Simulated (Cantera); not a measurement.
An adiabatic, constant-pressure homogeneous reactor starts with C2H4 : O2 : N2 = 1 : 1.76 : 6.88 (molar parts), at 1748 K and 18800 Torr. Integrator tolerance rtol = 1e-08.

Computed with Cantera and GRI-Mech 3.0 (53 species, 325 reactions). GRI-Mech 3.0 was tuned for natural gas; its chemistry of ethylene as a main component is partial and can be far from experiment. The pressure lies above the range GRI-Mech 3.0 was tuned for (to about 10 atm). Above 3000 K some thermodynamic fits are extrapolated.

What does this change do: pressure from 18800 Torr to 3750 Torr?


```
quantity                                                              before                                      after
---------------------------------  -----------------------------------------  -----------------------------------------
time of steepest temperature rise                                   0.847 µs                                    3.20 µs
temperature at 4.00 s                                                 3138 K                                     3038 K
equilibrium temperature                                               3138 K                                     3038 K
x(C2H4) at 4.00 s                      <1e-12 (gas-phase equilibrium <1e-12)      <1e-12 (gas-phase equilibrium <1e-12)
x(O2) at 4.00 s                    0.000383 (gas-phase equilibrium 0.000383)  0.000914 (gas-phase equilibrium 0.000914)
x(CO2) at 4.00 s                       0.0279 (gas-phase equilibrium 0.0279)      0.0271 (gas-phase equilibrium 0.0271)
x(H2O2) at 4.00 s                    2.07e-7 (gas-phase equilibrium 2.07e-7)    1.16e-7 (gas-phase equilibrium 1.16e-7)
x(HCN) at 4.00 s                     1.21e-6 (gas-phase equilibrium 1.21e-6)    2.50e-7 (gas-phase equilibrium 2.50e-7)
x(H2) at 4.00 s                        0.0719 (gas-phase equilibrium 0.0719)      0.0710 (gas-phase equilibrium 0.0710)
x(C2H) at 4.00 s                       <1e-12 (gas-phase equilibrium <1e-12)      <1e-12 (gas-phase equilibrium <1e-12)
```
